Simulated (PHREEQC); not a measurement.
PHREEQC input (ion-association model, phreeqc.dat):

```
SOLUTION 1
  temp 25
  units mol/kgw
  pH 7 charge
  F 0.744
  N(-3) 0.252
  Si 0.12
  S(6) 0.028
END
```

Output (species under 1e-10 mol/kgw left out):

```
Initial solution 1.

-----------------------------Solution composition------------------------------

	Elements           Molality       Moles

	F                 7.440e-01   7.440e-01
	N(-3)             2.520e-01   2.520e-01
	S(6)              2.800e-02   2.800e-02
	Si                1.200e-01   1.200e-01

----------------------------Description of solution----------------------------

                                       pH  =   1.562      Charge balance
                                       pe  =   4.000
    Specific Conductance (µS/cm,  25°C)  = 23741
                        Density (g/cm³)  =   1.01067
                               Volume (L)  =   1.01399
                        Activity of water  =   0.992
                 Ionic strength (mol/kgw)  =   4.124e-01
                       Mass of water (kg)  =   1.000e+00
                 Total alkalinity (eq/kg)  =  -5.480e-01
                       Temperature (°C)  =  25.00
                  Electrical balance (eq)  =  -1.665e-16
 Percent error, 100*(Cat-|An|)/(Cat+|An|)  =  -0.00
                               Iterations  =  22
                                  Total H  = 1.120884e+02
                                  Total O  = 5.561822e+01

----------------------------Distribution of species----------------------------

                                               Log       Log       Log    mole V
   Species          Molality    Activity  Molality  Activity     Gamma  cm³/mol

   H+              3.556e-02   2.742e-02    -1.449    -1.562    -0.113      0.00
   H2O             5.551e+01   9.923e-01     1.744    -0.003     0.000     18.07
F             7.440e-01
   SiF6-2          1.200e-01   2.764e-02    -0.921    -1.558    -0.638     44.88
   HF              2.290e-02   2.518e-02    -1.640    -1.599     0.041     12.50
   F-              9.450e-04   6.124e-04    -3.025    -3.213    -0.188     -0.74
   HF2-            8.097e-05   5.916e-05    -4.092    -4.228    -0.136     22.64
N(-3)         2.520e-01
   NH4+            2.452e-01   1.496e-01    -0.611    -0.825    -0.214     18.35
   NH4SO4-         6.843e-03   4.999e-03    -2.165    -2.301    -0.136     39.18
   NH3             2.828e-09   3.110e-09    -8.548    -8.507     0.041     24.42
S(6)          2.800e-02
   SO4-2           1.169e-02   2.593e-03    -1.932    -2.586    -0.654     16.82
   HSO4-           9.462e-03   6.913e-03    -2.024    -2.160    -0.136     40.82
   NH4SO4-         6.843e-03   4.999e-03    -2.165    -2.301    -0.136     39.18
Si            1.200e-01
   SiF6-2          1.200e-01   2.764e-02    -0.921    -1.558    -0.638     44.88
   H4SiO4          5.407e-07   5.945e-07    -6.267    -6.226     0.041     52.08

------------------------------Saturation indices-------------------------------

  Phase               SI** log IAP   log K(298 K,   1 atm)

  Chalcedony       -2.67     -6.22   -3.55  SiO2
  H2(g)           -11.17    -14.27   -3.10  H2
  H2O(g)           -1.51     -0.00    1.50  H2O
  NH3(g)          -10.30     -8.51    1.80  NH3
  O2(g)           -60.95    -63.84   -2.89  O2
  Quartz           -2.24     -6.22   -3.98  SiO2
  SiO2(a)          -3.51     -6.22   -2.71  SiO2

**For a gas, SI = log10(fugacity). Fugacity = pressure * phi / 1 atm.
  For ideal gases, phi = 1.
```

This is a speciation only: nothing precipitates in the calculation. Species that the database lacks are ignored. SiF6-2 is the database's only silicon fluoride. Rows of some solids may be left out of the saturation table. The pe isn't typed and stays at its default of 4, so the indices of metals, sulfur and redox gases mean little. The printed conductance leaves out ions that have no diffusion coefficient in the database.
